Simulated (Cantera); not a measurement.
Input: 1 mol SiO2, 0.47 mol CH4, 0.24 mol N2, 0.89 mol C, held at 877 °C and 0.0133 bar.

These are equilibrium values from Cantera (NASA tables, ideal gas, pure condensed phases), not measurements of a reactor. Candidate condensed phases: C, C6H6, C7H8, C8H18, H2O, Si, SiC, SiO2, Si2N2O, Si3N4; 151 gas species. N2 is the only nitrogen source here; it is nearly inert below about 1500 K, so the nitride shown seldom forms there in practice. Mutual solubility and eutectic melting of coexisting phases are not modelled. The tables hold silica as quartz up to 1696 K and as liquid above; real silica turns to tridymite and cristobalite and melts near 1996 K. The numbers say what is thermodynamically allowed, not how fast it happens.

Base state: H2 0.764, N2 0.175, CO 0.0609, CH4 0.000182, H2O 2.91e-5, HCN 1.53e-5 (mole fractions); condensed: C(graphite) + SiO2(β-quartz) + Si2N2O(s).

Q: What changes in the equilibrium state with this change: temperature from 877 °C to 2202 °C?

A: 
| species | before | after |
|---|---|---|
| CO | 0.0609 | 0.367 |
| H2 | 0.764 | 0.209 |
| SiO | 5.62e-9 | 0.175 |
| Si | <1e-9 | 0.0903 |
| H | 5.65e-7 | 0.0892 |
| N2 | 0.175 | 0.0646 |
| SiH | <1e-9 | 0.00131 |
| Si2C | <1e-9 | 0.00105 |
| Si2 | <1e-9 | 0.000711 |
| C(graphite), mol | 1.28 | 0 |
| SiO2(β-quartz), mol | 0.950 | 0 |
| Si2N2O(s), mol | 0.0250 | 0 |
The tables' values for SiN are old estimates; treat these amounts as uncertain. Gases not in the tables: Si2H6 and higher silanes.
